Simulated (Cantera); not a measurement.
## SiCl₄ + N₂O + N₂ (silicon oxide and oxynitride deposition)

Feed: 1 mol SiCl₄, 0.17 mol N₂O, 18 mol N₂.

Equilibrium computed with Cantera from the NASA thermochemical tables; the gas is ideal and each condensed phase is pure. Candidate condensed phases: Si, SiO₂, Si₂N₂O, Si₃N₄; 23 gas species. The tables' values for SiCl₃ are old estimates. The tables hold silica as quartz up to 1696 K and as liquid above; real silica turns to tridymite and cristobalite and melts near 1996 K. The numbers say what is thermodynamically allowed, not how fast it happens.

Stable condensed phases:

```
T in K \ P in Pa
              5     17     59    210    710   2400   8400  29000 100000
   1725       A      A      A      A      B      B      B      B      B
   1700       A      A      A      A      B      B      B      B      B
   1675       A      A      A      B      B      B      B      B      B
   1650       A      A      A      B      B      B      B      B      B
   1625       A      A      A      B      B      B      B      B      B
   1600       A      A      B      B      B      B      B      B      B
   1575       A      A      B      B      B      B      B      B      B
   1550       A      A      B      B      B      B      B      B      B
   1525       A      B      B      B      B      B      B      B      B
   1500       A      B      B      B      B      B      B      B      B
   1475       A      B      B      B      B      B      B      B      B
   1450       B      B      B      B      B      B      B      B      B
```

A: gas only; B: SiO₂.
